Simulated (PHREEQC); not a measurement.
HCl is added in steps, without added water, to 1 kg of water holding 0.0027 mol/kgw CdI2, at 25 °C. Oxygen alone is held at its pressure in air (log pO2 = -0.68). No CO2 enters from the air. Precipitation was switched off in this run.

Base run: PHREEQC, ion-association model, wateq4f.dat. Each further column changes one thing. The table gives CdCl+ (mol/kgw).

```
HCl added (mol)      base  temperature from 25 to 45 °C  CdI2 from 0.0027 to 0.00243 mol/kgw  CdI2 from 0.0027 to 0.00027 mol/kgw  solids may form
---------------  --------  ----------------------------  -----------------------------------  -----------------------------------  ---------------
0                       0                             0                                    0                                    0                0
0.002            0.000199                      0.000218                             0.000187                                  [?]         0.000199
0.0045           0.000400                           [?]                             0.000374                              6.13e-5         0.000400
0.0065           0.000533                      0.000577                             0.000497                                  [?]         0.000533
0.009            0.000673                      0.000725                                  [?]                                  [?]         0.000673
0.011            0.000769                           [?]                             0.000712                             0.000104         0.000769
0.0135           0.000872                      0.000930                             0.000805                             0.000114         0.000872
0.0155           0.000943                       0.00100                             0.000870                                  [?]         0.000943
0.018             0.00102                       0.00108                             0.000940                             0.000128          0.00102
0.02              0.00108                       0.00114                             0.000990                             0.000133          0.00108
```

What belongs in the gaps?


- 0.002, CdI2 from 0.0027 to 0.00027 mol/kgw: 3.33e-5
- 0.0045, temperature from 25 to 45 °C: 0.000435
- 0.0065, CdI2 from 0.0027 to 0.00027 mol/kgw: 7.76e-5
- 0.009, CdI2 from 0.0027 to 0.00243 mol/kgw: 0.000625
- 0.009, CdI2 from 0.0027 to 0.00027 mol/kgw: 9.35e-5
- 0.011, temperature from 25 to 45 °C: 0.000824
- 0.0155, CdI2 from 0.0027 to 0.00027 mol/kgw: 0.000121

 Away from 25 °C the constants follow the database's enthalpies or fits; those with neither stay at their 25 °C values. Solids allowed in the column 'solids may form': Cd(OH)2, CdOHCl.
